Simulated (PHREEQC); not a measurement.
Make-up at 75 °C: 0.0043 mol/kgw H3AsO4, 0.012 mol/kgw NaHCO3 and 0.00041 mol/kgw CuSO4. Closed to the air; pH follows from the charge balance.

Model: ion-association model, wateq4f.dat, run in PHREEQC.

| quantity | before | after |
|---|---|---|
| pH | 6.33 | 6.38 |
| HAsO4-2 (mol/kgw) | 0.000892 | 0.000166 |
| SI of Cu(OH)2 (Cu(OH)2) | +1.18 | +1.01 |

Which change was made?
A) diluted 5-fold with water
B) temperature from 75 to 40 °C
C) temperature from 75 to 55 °C
D) temperature from 75 to 70 °C
E) NaHCO3 from 0.012 to 0.006 mol/kgw

A, diluted 5-fold with water

No solid was allowed to form. Some of these states are supersaturated (in Malachite, Cu(OH)2, for instance). Constants without temperature data keep their 25 °C values here. The database has no arsenate complexes of Cu.
